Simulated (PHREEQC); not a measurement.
Predominance of Fe at 25 °C: total Fe 4e-06 mol/kgw, C(4) 0.00087, Br 0.0035, in an inert sodium salt; pH is set by adding NaOH or an inert acid, and the ionic strength runs from 0.014 to 0.15 mol/kgw over the map. No CO2 enters from the air. The second axis is pe, inside the stability field of water, with full redox equilibrium; C(-4) is shut off. The run lets Goethite, Siderite, Magnetite precipitate or redissolve, and no other solid.  Each point names the form that holds most of the Fe.

All values are PHREEQC results (ion-association model, wateq4f.dat), not measurements.

Which form predominates at each of these points? (1) pH 12, pe -10 (Eh -0.59 V); (2) pH 2, pe 0.5 (Eh 0.03 V); (3) pH 3, pe -1 (Eh -0.06 V); (4) pH 12, pe 3.5 (Eh 0.21 V); (5) pH 10, pe 0.5 (Eh 0.03 V); (6) pH 13, pe -8.5 (Eh -0.50 V).

(1) Magnetite (solid); (2) Fe+2; (3) Fe+2; (4) Goethite (solid); (5) Goethite (solid); (6) Magnetite (solid).

Phases and species missing from the database can't appear, and slow reactions may keep a real system off this map.  Solid Fe(OH)2 and iron metal are not in the database. Bromine and chlorine redox is not in the database.
